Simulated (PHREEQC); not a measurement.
Dissolve 0.066 mol NH3 and 2.1e-07 mol H4SiO4 per kg of water at 20 °C. Closed to the air; pH follows from the charge balance.

Computed with PHREEQC (ion-association model, phreeqc.dat).

Question: Give the saturation index SI = log(IAP/K) of SiO2(a) (SiO2), Quartz (SiO2), Chalcedony (SiO2), before anything precipitates. Which could form?

Answer: SiO2(a) -5.24; Quartz -3.94; Chalcedony -4.39. All of them are undersaturated. (pH 11.19.)
